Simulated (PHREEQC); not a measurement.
Buffer (model solution)

Make-up at 25 °C: 19 mmol/kgw HF and 1.7 mmol/kgw K2HPO4. It is in equilibrium with CO2 at log p = -3.4 (atm). Otherwise closed; pH follows from the charge balance.

Model: ion-association model, phreeqc.dat, run in PHREEQC.

Each row changes one thing in this solution. Precipitation was switched off in this run.

```csv
case,pH,ionic strength (mol/kgw),HF (mol/kgw),F- (mol/kgw),H2PO4- (mol/kgw),H3PO4 (mol/kgw)
as made,2.63,0.00592,0.0141,0.00439,0.00129,0.000410
HF from 0.019 to 0.0095 mol/kgw,2.88,0.00481,0.00605,0.00330,0.00144,0.000260
0.0021 mol/kgw NaCl added,2.63,0.00805,0.0141,0.00441,0.00129,0.000407
HF from 0.019 to 0.0038 mol/kgw,3.33,0.00390,0.00149,0.00229,0.00160,0.000102
diluted 100-fold with water,3.86,0.000175,3.22e-5,0.000158,1.67e-5,3.34e-7
diluted 5-fold with water,2.97,0.00180,___,0.00149,0.000296,___
HF from 0.019 to 0.0209 mol/kgw,2.60,___,0.0158,0.00456,0.00127,0.000432
```

Complete the blanks.


- diluted 5-fold with water, HF (mol/kgw): 0.00228
- diluted 5-fold with water, H3PO4 (mol/kgw): 4.45e-5
- HF from 0.019 to 0.0209 mol/kgw, ionic strength (mol/kgw): 0.00611
